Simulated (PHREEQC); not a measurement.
## Silver or lead bath (model solution)

Make-up at 75 °C: 0.042 mol Pb(NO3)2, 3.3e-05 mol KBr and 0.0017 mol Na2SO4 per kg of water. It is in equilibrium with CO2 at log p = -2 (atm). Otherwise closed; pH follows from the charge balance.

Computed with PHREEQC (ion-association model, wateq4f.dat).

Give the saturation index SI = log(IAP/K) of Larnakite (PbO:PbSO4), Cerrusite (PbCO3), before anything precipitates. Which could form?

Larnakite +2.18; Cerrusite -0.78. Supersaturated: Larnakite. (pH 4.46.)

At this temperature some constants are extrapolated from 25 °C, and those without enthalpy data are left unchanged.

A positive SI says that a solid can form, not how fast.
